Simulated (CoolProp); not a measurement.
A single-stage vapour-compression cycle with the fluid: evaporating at 248.15 K (dew point), condensing at 306.15 K (bubble point), superheat 0 K, subcooling 5 K, compressor efficiency 0.9, no pressure losses. The same conditions are run with several fluids, on thermodynamics alone (safety and materials aside).

Computed with CoolProp (reference Helmholtz-energy equation of state of each fluid (R124: de Vries 1995; R115: Lemmon 2016; chlorine: Thol 2021; isopentane: Lemmon 2006; trans-2-butene: Lemmon 2005; sulfur dioxide: Gao 2016)).

| fluid | cooling COP | pressure ratio | discharge temperature (K) | refrigerating effect (kJ/kg) | volumetric capacity (kJ/m³) |
|---|---|---|---|---|---|
| R124 | 3.05 | 8.58 | 310.9 | 114 | 441 |
| R115 | 2.62 | 6.04 | 306.2 | 65.1 | 957 |
| chlorine | 3.12 | 6.48 | 407.8 | 230 | 1210 |
| isopentane | 3.16 | 11.7 | 306.1 | 266 | 96.7 |
| trans-2-butene | 3.21 | 8.93 | 318.5 | 310 | 288 |
| sulfur dioxide | 3.13 | 10.3 | 416.4 | 330 | 515 |

The compression ends wet for: R115; isopentane.
